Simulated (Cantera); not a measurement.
A perfectly stirred reactor is fed with C2H6 : O2 : N2 = 1 : 5.15 : 19.4 (molar parts), equivalence ratio 0.68, at 34000 Pa; it is adiabatic with a 500 K inlet, and is followed from long to short residence time, starting on the burning branch (τ in s: 0.21, 0.063, 0.019, 0.0056, 0.0017, 0.0005, 0.00015, 4.4e-05, 1.3e-05, 3.9e-06).

Detailed kinetics in Cantera: GRI-Mech 3.0 (53 species, 325 reactions).

What does this change do: pressure from 34000 Pa to 840000 Pa?


```json
[
 {"quantity": "blow-out, bracketed by the residence times tried", "before": "burning at 0.500 ms, out at 0.150 ms", "after": "burning at 44.0 µs, out at 13.0 µs"},
 {"quantity": "x(C2H6) at τ = 0.210 s", "before": "5.15e-7", "after": "8.34e-8"},
 {"quantity": "x(O2) at τ = 0.210 s", "before": "0.0631", "after": "0.0629"},
 {"quantity": "x(NO) at τ = 0.210 s", "before": "0.000237", "after": "0.000517"},
 {"quantity": "x(C2H4) at τ = 0.210 s", "before": "1.28e-6", "after": "2.79e-7"},
 {"quantity": "x(HCN) at τ = 0.210 s", "before": "1.50e-8", "after": "1.56e-8"},
 {"quantity": "x(C2H6) at τ = 0.500 ms", "before": "8.68e-5", "after": "1.45e-5"},
 {"quantity": "x(O2) at τ = 0.500 ms", "before": "0.0737", "after": "0.0646"},
 {"quantity": "x(NO) at τ = 0.500 ms", "before": "7.35e-6", "after": "2.67e-5"},
 {"quantity": "x(C2H4) at τ = 0.500 ms", "before": "2.68e-5", "after": "3.65e-5"},
 {"quantity": "x(HCN) at τ = 0.500 ms", "before": "1.56e-7", "after": "6.69e-8"}
]
```

What does this change do: pressure from 34000 Pa to 630000 Pa?


| quantity | before | after |
|---|---|---|
| blow-out, bracketed by the residence times tried | burning at 0.500 ms, out at 0.150 ms | burning at 44.0 µs, out at 13.0 µs |
| x(C2H6) at τ = 0.210 s | 5.15e-7 | 9.97e-8 |
| x(O2) at τ = 0.210 s | 0.0631 | 0.0629 |
| x(NO) at τ = 0.210 s | 0.000237 | 0.000461 |
| x(C2H4) at τ = 0.210 s | 1.28e-6 | 3.31e-7 |
| x(HCN) at τ = 0.210 s | 1.50e-8 | 1.64e-8 |
| x(C2H6) at τ = 0.500 ms | 8.68e-5 | 1.59e-5 |
| x(O2) at τ = 0.500 ms | 0.0737 | 0.0648 |
| x(NO) at τ = 0.500 ms | 7.35e-6 | 2.72e-5 |
| x(C2H4) at τ = 0.500 ms | 2.68e-5 | 3.61e-5 |
| x(HCN) at τ = 0.500 ms | 1.56e-7 | 6.88e-8 |
